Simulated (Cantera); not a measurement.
A Cantera script and what it prints.

```python
import numpy as np
import cantera as ct

gas_names = """
    O2 N2
""".split()
cond_names = """
    Cr(cr) CrN(s) Cr2N(s) Cr2O3(s)
""".split()


# ... load() reads the species with a 1 bar reference pressure and builds the phases ...
species = {s.name: s for s in load("nasa_gas.yaml", gas_names) + load("nasa_condensed.yaml", cond_names)}
T = 825
g = {n: (s.thermo.h(T) - T * s.thermo.s(T)) / (ct.gas_constant * T * np.log(10)) for n, s in species.items()}
valid = cond_names  # the entries whose range holds T


def stable(la, lb):
    # potentials (over RT ln 10) of the two non-metals from log10 p(O2) and log10 p(N2) in bar
    mu = {}
    mu["O"] = (g["O2"] + la) / 2
    mu["N"] = (g["N2"] + lb) / 2
    cost = {}
    for n in valid:
        c = species[n].composition
        cost[n] = (g[n] - sum(c.get(e, 0) * m for e, m in mu.items())) / c["Cr"]
    return min(cost, key=cost.get)


results = []
for lb in [0, -1.9, -3.8, -5.8, -7.7, -9.6, -11.5, -13.5, -15.4, -17.3, -19.2, -21.2, -23.1, -25]:
    row = [stable(la, lb) for la in [-49, -46.8, -44.5, -42.3, -40.1, -37.9, -35.6, -33.4, -31.2, -29, -26.7, -24.5, -22.3, -20, -17.8, -15.6, -13.4, -11.1, -8.9, -6.7, -4.5, -2.2, 0]]
    results.append(row)
    print(f"{lb:6.1f}  " + " ".join(f"{valid.index(n):x}" for n in row))
print("key: " + ", ".join(f"{i:x} {n}" for i, n in enumerate(valid)))
```

Output:

```
   0.0  1 1 1 1 1 1 1 3 3 3 3 3 3 3 3 3 3 3 3 3 3 3 3
  -1.9  1 1 1 1 1 1 1 3 3 3 3 3 3 3 3 3 3 3 3 3 3 3 3
  -3.8  1 1 1 1 1 1 3 3 3 3 3 3 3 3 3 3 3 3 3 3 3 3 3
  -5.8  2 2 2 2 2 2 3 3 3 3 3 3 3 3 3 3 3 3 3 3 3 3 3
  -7.7  2 2 2 2 2 3 3 3 3 3 3 3 3 3 3 3 3 3 3 3 3 3 3
  -9.6  0 0 0 0 0 3 3 3 3 3 3 3 3 3 3 3 3 3 3 3 3 3 3
 -11.5  0 0 0 0 0 3 3 3 3 3 3 3 3 3 3 3 3 3 3 3 3 3 3
 -13.5  0 0 0 0 0 3 3 3 3 3 3 3 3 3 3 3 3 3 3 3 3 3 3
 -15.4  0 0 0 0 0 3 3 3 3 3 3 3 3 3 3 3 3 3 3 3 3 3 3
 -17.3  0 0 0 0 0 3 3 3 3 3 3 3 3 3 3 3 3 3 3 3 3 3 3
 -19.2  0 0 0 0 0 3 3 3 3 3 3 3 3 3 3 3 3 3 3 3 3 3 3
 -21.2  0 0 0 0 0 3 3 3 3 3 3 3 3 3 3 3 3 3 3 3 3 3 3
 -23.1  0 0 0 0 0 3 3 3 3 3 3 3 3 3 3 3 3 3 3 3 3 3 3
 -25.0  0 0 0 0 0 3 3 3 3 3 3 3 3 3 3 3 3 3 3 3 3 3 3
key: 0 Cr(cr), 1 CrN(s), 2 Cr2N(s), 3 Cr2O3(s)
```

Standard-state values (1 bar) from the NASA 1993 polynomials, evaluated with Cantera.
